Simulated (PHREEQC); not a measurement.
Predominance of As at 25 °C: total As 6e-06 mol/kgw, F 0.01, S(6) 0.042, in an inert sodium salt; pH is set by adding NaOH or an inert acid, and the ionic strength runs from 0.19 to 0.33 mol/kgw over the map. No CO2 enters from the air. The second axis is pe, inside the stability field of water, with full redox equilibrium; S(-2) is shut off. Solids allowed: Arsenolite, As_native. Others were left out.  Each point names the form that holds most of the As.

The numbers come from PHREEQC with the ion-association model, wateq4f.dat.

Problem. At pe = 17, how does the predominant form change with pH (grid from 1 to 3, step 1)?

Solution. H3AsO4 (aq) at pH 1 to 2; H2AsO4- at pH 3.

Problem. At pe = -7, how does the predominant form change with pH (grid from 8 to 13, step 1)?

Solution. As_native (solid) at pH 8 to 9; H2AsO3- at pH 10 to 11; AsO4-3 at pH 12 to 13.

Phases and species missing from the database can't appear, and slow reactions may keep a real system off this map.
